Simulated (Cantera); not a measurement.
## Equilibrium for silicon carbide growth: SiCl₄ + CH₄ + H₂

Feed: 1 mol SiCl₄, 2 mol CH₄, 1800 mol H₂.

Cantera equilibrium calculation (NASA polynomials, part measured and part estimated; ideal gas, pure solids and liquids). Candidate condensed phases: C, C₆H₆, C₇H₈, C₈H₁₈, Si, SiC; 109 gas species. The tables' values for SiCl₃ are old estimates. The numbers say what is thermodynamically allowed, not how fast it happens.

Stable condensed phases:

```
T in K \ P in Pa
            100    200    400    790   1600   3200   6300  13000  25000  50000 100000
   2198       A      A      A      A      A      A      A      A      B      B      B
   2048       A      A      A      A      B      B      B      B      B      B      B
   1898       C      C      B      B      B      B      B      B      B      B      B
   1748       C      C      C      C      C      C      C      C      C      B      B
   1598       C      C      C      C      C      C      C      C      C      B      B
   1448       C      C      C      C      C      C      C      C      B      B      B
   1298       C      C      C      C      C      C      C      B      B      B      B
   1148       C      C      C      C      C      B      B      B      B      B      B
    998       C      C      C      B      B      B      B      B      B      B      B
```

A: gas only; B: SiC; C: C + SiC.
